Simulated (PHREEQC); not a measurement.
PHREEQC input (Pitzer model, pitzer.dat):

```
SOLUTION 1
  temp 25
  units mol/kgw
  pH 7 charge
  Na 0.037
  C(4) 6.3e-05
END
```

Output (species under 1e-12 mol/kgw left out):

```
Initial solution 1.

-----------------------------Solution composition------------------------------

	Elements           Molality       Moles

	C(4)              6.300e-05   6.300e-05
	Na                3.700e-02   3.700e-02

----------------------------Description of solution----------------------------

                                       pH  =  12.485      Charge balance
                                       pe  =   4.000
    Specific Conductance (µS/cm,  25°C)  = 8094
                        Density (g/cm³)  =   0.99871
                               Volume (L)  =   1.00277
                        Activity of water  =   0.999
                 Ionic strength (mol/kgw)  =   3.706e-02
                       Mass of water (kg)  =   1.000e+00
                 Total alkalinity (eq/kg)  =   3.700e-02
                       Total CO2 (mol/kg)  =   6.300e-05
                       Temperature (°C)  =  25.00
                  Electrical balance (eq)  =  -9.354e-12
 Percent error, 100*(Cat-|An|)/(Cat+|An|)  =  -0.00
                               Iterations  =  14
                         Gamma iterations  =   3
                      Osmotic coefficient  =   0.94822
                         Density of water  =   0.99704
                                  Total H  = 1.110493e+02
                                  Total O  = 5.554328e+01

----------------------------Distribution of species----------------------------

                                                    MacInnes  MacInnes
                                MacInnes       Log       Log       Log    mole V
   Species          Molality    Activity  Molality  Activity     Gamma  cm³/mol

   OH-             3.687e-02   3.085e-02    -1.433    -1.511    -0.077     -3.92
   H2O             5.551e+01   9.987e-01     1.744    -0.001     0.000     18.07
C(4)          6.300e-05
   CO3-2           6.278e-05   2.965e-05    -4.202    -4.528    -0.326     -3.13
   HCO3-           2.226e-07   2.122e-07    -6.653    -6.673    -0.021     24.96
Na            3.700e-02
   Na+             3.700e-02   3.106e-02    -1.432    -1.508    -0.076     -1.25

------------------------------Saturation indices-------------------------------

  Phase               SI** log IAP   log K(298 K,   1 atm)

  CO2(g)          -11.35    -12.82   -1.47  CO2
  H2O(g)           -1.50     -0.00    1.50  H2O
  Nahcolite        -7.78    -18.52  -10.74  NaHCO3
  Natron           -6.72     -7.55   -0.82  Na2CO3:10H2O
  Trona           -14.68    -26.07  -11.38  Na3H(CO3)2:2H2O

**For a gas, SI = log10(fugacity). Fugacity = pressure * phi / 1 atm.
  For ideal gases, phi = 1.
```

Precipitation was switched off in this run. Complexes and solids missing from the database can't appear. Rows of some solids may be left out of the saturation table. The pe isn't typed and stays at its default of 4, so the indices of metals, sulfur and redox gases mean little.
